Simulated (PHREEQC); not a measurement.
**Silver or lead bath**

A solution holds 0.0002 mol/kgw PbCl2 and 0.0004 mol/kgw Na2SO4, at 25 °C. Closed to the air; pH follows from the charge balance.

The numbers come from PHREEQC with the ion-association model, phreeqc.dat.

Problem. Give the saturation index SI = log(IAP/K) of Pb(OH)2 (Pb(OH)2), Anglesite (PbSO4), before anything precipitates. Which could form?

Solution. Pb(OH)2 -0.43; Anglesite +0.44. Supersaturated: Anglesite. (pH 5.78.)
